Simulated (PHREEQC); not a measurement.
Part of a PHREEQC output (ion-association model, wateq4f.dat) (species under 1e-09 mol/kgw left out):

```
Initial solution 1.

-----------------------------Solution composition------------------------------

	Elements           Molality       Moles

	Se(4)             8.400e-03   8.400e-03

----------------------------Description of solution----------------------------

                                       pH  =   2.517      Charge balance
                                       pe  =   4.000
                        Activity of water  =   1.000
                 Ionic strength (mol/kgw)  =   3.238e-03
                       Mass of water (kg)  =   1.000e+00
                 Total alkalinity (eq/kg)  =  -1.680e-02
                       Temperature (°C)  =  77.00
                  Electrical balance (eq)  =   8.863e-17
 Percent error, 100*(Cat-|An|)/(Cat+|An|)  =   0.00
                               Iterations  =   7
                                  Total H  = 1.110292e+02
                                  Total O  = 5.553142e+01

----------------------------Distribution of species----------------------------

                                               Log       Log       Log    mole V
   Species          Molality    Activity  Molality  Activity     Gamma  cm³/mol

   H+              3.238e-03   3.039e-03    -2.490    -2.517    -0.028      0.00
   H2O             5.551e+01   9.998e-01     1.744    -0.000     0.000     18.50
Se(4)         8.400e-03
   H2SeO3          5.162e-03   5.166e-03    -2.287    -2.287     0.000     (0)
   HSeO3-          3.238e-03   3.022e-03    -2.490    -2.520    -0.030     (0)
   SeO3-2          4.144e-09   3.144e-09    -8.383    -8.502    -0.120     (0)

------------------------------Saturation indices-------------------------------

  Phase               SI** log IAP   log K(350 K,   1 atm)

  H2(g)           -13.03    -16.38   -3.34  H2
  H2O(g)           -0.36     -0.00    0.36  H2O
  O2(g)           -42.24    -45.34   -3.10  O2
  SeO2             -5.16    -13.54   -8.38  SeO2

**For a gas, SI = log10(fugacity). Fugacity = pressure * phi / 1 atm.
  For ideal gases, phi = 1.
```

Question: What share of the Se does its main species hold, and what mean charge does dissolved Se carry?

Answer: H2SeO3 holds 61 % of the Se; over all its species the charge per Se is -0.39.

No solid was allowed to form. Complexes and solids missing from the database can't appear. Away from 25 °C the constants follow the database's enthalpies or fits; those with neither stay at their 25 °C values. Rows of some solids may be left out of the saturation table. The pe isn't typed and stays at its default of 4, so the indices of metals, sulfur and redox gases mean little. Solids whose constants lack an enthalpy keep their 25 °C log K in the table.
